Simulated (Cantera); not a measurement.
Gas-phase reforming

An isothermal, constant-pressure homogeneous reactor starts with CH₄ : CO₂ : H₂ : N₂ = 1 : 0.38 : 0.17 : 0.0074 (molar parts), at 1373 K and 1.00 bar.

Cantera simulation using GRI-Mech 3.0 (53 species, 325 reactions); the numbers are that mechanism's predictions, not measurements. GRI-Mech 3.0 stops at C3 and has no aromatics, soot or wall deposition, so with more carbon than oxygen in the feed, carbon stays in small species such as C2H2 where larger ones or solid carbon would form.

```json
[
 {"t (s)": "7.00e-5", "x CH₄": "0.642", "x CO₂": "0.244", "x H₂": "0.109", "x O₂": "<1e-12", "x O": "<1e-12", "x C₂H": "<1e-12"},
 {"t (s)": "0.000188", "x CH₄": "0.642", "x CO₂": "0.244", "x H₂": "0.109", "x O₂": "<1e-12", "x O": "<1e-12", "x C₂H": "<1e-12"},
 {"t (s)": "0.000506", "x CH₄": "0.642", "x CO₂": "0.244", "x H₂": "0.109", "x O₂": "<1e-12", "x O": "<1e-12", "x C₂H": "<1e-12"},
 {"t (s)": "0.00136", "x CH₄": "0.642", "x CO₂": "0.244", "x H₂": "0.109", "x O₂": "<1e-12", "x O": "<1e-12", "x C₂H": "<1e-12"},
 {"t (s)": "0.00366", "x CH₄": "0.642", "x CO₂": "0.244", "x H₂": "0.109", "x O₂": "<1e-12", "x O": "<1e-12", "x C₂H": "<1e-12"},
 {"t (s)": "0.00984", "x CH₄": "0.642", "x CO₂": "0.244", "x H₂": "0.109", "x O₂": "<1e-12", "x O": "<1e-12", "x C₂H": "<1e-12"},
 {"t (s)": "0.0265", "x CH₄": "0.641", "x CO₂": "0.244", "x H₂": "0.110", "x O₂": "<1e-12", "x O": "<1e-12", "x C₂H": "<1e-12"},
 {"t (s)": "0.0711", "x CH₄": "0.638", "x CO₂": "0.243", "x H₂": "0.111", "x O₂": "<1e-12", "x O": "<1e-12", "x C₂H": "<1e-12"},
 {"t (s)": "0.191", "x CH₄": "0.630", "x CO₂": "0.241", "x H₂": "0.116", "x O₂": "<1e-12", "x O": "<1e-12", "x C₂H": "3.23e-12"},
 {"t (s)": "0.514", "x CH₄": "0.607", "x CO₂": "0.234", "x H₂": "0.131", "x O₂": "<1e-12", "x O": "<1e-12", "x C₂H": "1.76e-11"},
 {"t (s)": "1.38", "x CH₄": "0.553", "x CO₂": "0.217", "x H₂": "0.166", "x O₂": "<1e-12", "x O": "<1e-12", "x C₂H": "5.78e-11"},
 {"t (s)": "3.72", "x CH₄": "0.445", "x CO₂": "0.171", "x H₂": "0.225", "x O₂": "<1e-12", "x O": "<1e-12", "x C₂H": "1.39e-10"},
 {"t (s)": "10.0", "x CH₄": "0.292", "x CO₂": "0.0834", "x H₂": "0.285", "x O₂": "<1e-12", "x O": "<1e-12", "x C₂H": "3.07e-10"}
]
```
x: mole fraction; the columns are a selection and need not sum to one.

Equilibrium at this temperature and pressure: CH₄ 0.182, CO₂ 1.30e-6, H₂ 0.471, O₂ <1e-12, O <1e-12, C₂H 8.54e-11 (gas phase only).
